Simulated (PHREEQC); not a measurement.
PHREEQC input (ion-association model, wateq4f.dat):

```
SOLUTION 1
  temp 59
  units mol/kgw
  pH 7 charge
  Br 0.12
  N(-3) 0.12
  B 0.000292
  Na 0.000146
END
```

Output:

```
Initial solution 1.

-----------------------------Solution composition------------------------------

	Elements           Molality       Moles

	B                 2.920e-04   2.920e-04
	Br                1.200e-01   1.200e-01
	N(-3)             1.200e-01   1.200e-01
	Na                1.460e-04   1.460e-04

----------------------------Description of solution----------------------------

                                       pH  =   5.529      Charge balance
                                       pe  =   4.000
                        Activity of water  =   0.996
                 Ionic strength (mol/kgw)  =   1.200e-01
                       Mass of water (kg)  =   1.000e+00
                 Total alkalinity (eq/kg)  =   1.460e-04
                       Temperature (°C)  =  59.00
                  Electrical balance (eq)  =   1.529e-12
 Percent error, 100*(Cat-|An|)/(Cat+|An|)  =   0.00
                               Iterations  =   7
                                  Total H  = 1.114932e+02
                                  Total O  = 5.550709e+01

----------------------------Distribution of species----------------------------

                                               Log       Log       Log    mole V
   Species          Molality    Activity  Molality  Activity     Gamma  cm³/mol

   H+              3.661e-06   2.960e-06    -5.436    -5.529    -0.092      0.00
   OH-             4.034e-08   2.961e-08    -7.394    -7.529    -0.134     (0)
   H2O             5.551e+01   9.959e-01     1.744    -0.002     0.000     18.31
B             2.920e-04
   H3BO3           2.919e-04   3.000e-04    -3.535    -3.523     0.012     (0)
   H2BO3-          1.426e-07   1.018e-07    -6.846    -6.992    -0.146     (0)
Br            1.200e-01
   Br-             1.200e-01   9.092e-02    -0.921    -1.041    -0.121     (0)
H(0)          8.903e-23
   H2              4.452e-23   4.576e-23   -22.351   -22.339     0.012     (0)
N(-3)         1.200e-01
   NH4+            1.199e-01   9.080e-02    -0.921    -1.042    -0.121     (0)
   NH3             1.495e-04   1.495e-04    -3.825    -3.825     0.000     (0)
Na            1.460e-04
   Na+             1.460e-04   1.108e-04    -3.836    -3.956    -0.120     (0)
O(0)          2.716e-38
   O2              1.358e-38   1.396e-38   -37.867   -37.855     0.012     (0)

------------------------------Saturation indices-------------------------------

  Phase               SI** log IAP   log K(332 K,   1 atm)

  H2(g)           -19.06    -22.34   -3.28  H2
  H2O(g)           -0.72     -0.00    0.72  H2O
  NH3(g)           -4.98     -3.83    1.16  NH3
  O2(g)           -34.79    -37.86   -3.06  O2

**For a gas, SI = log10(fugacity). Fugacity = pressure * phi / 1 atm.
  For ideal gases, phi = 1.
```

Precipitation was switched off in this run. Species that the database lacks are ignored. At this temperature some constants are extrapolated from 25 °C, and those without enthalpy data are left unchanged. Rows of some solids may be left out of the saturation table. The pe isn't typed and stays at its default of 4, so the indices of metals, sulfur and redox gases mean little. Solids whose constants lack an enthalpy keep their 25 °C log K in the table.
